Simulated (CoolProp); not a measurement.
A single-stage vapour-compression cycle with CF3OCH3 (HFE-143m): evaporating at 264.15 K (dew point), condensing at 326.15 K (bubble point), superheat 10 K, subcooling 5 K, compressor efficiency 0.65, no pressure losses. Each further row changes one setting.

Computed with CoolProp (reference Helmholtz-energy equation of state, Akasaka 2012).

```tsv
case	cooling COP	pressure ratio	discharge temperature (K)	refrigerating effect (kJ/kg)	volumetric capacity (kJ/m³)
as stated	2.04	6.57	355.6	130	1130
evaporating temperature 269.15 K	(withheld)	5.44	353.3	134	1380
condensing temperature 321.15 K	2.32	(withheld)	(withheld)	138	1190
subcooling 10 K	2.16	6.57	355.6	138	1190
superheat 20 K	2.08	6.57	366.3	(withheld)	1150
compressor efficiency 0.55	1.73	6.57	(withheld)	130	1130
```

Problem. What belongs in the gaps?

Solution. 
- evaporating temperature 269.15 K, cooling COP: 2.33
- condensing temperature 321.15 K, pressure ratio: 5.81
- condensing temperature 321.15 K, discharge temperature (K): 349.9
- superheat 20 K, refrigerating effect (kJ/kg): 140
- compressor efficiency 0.55, discharge temperature (K): 365.5
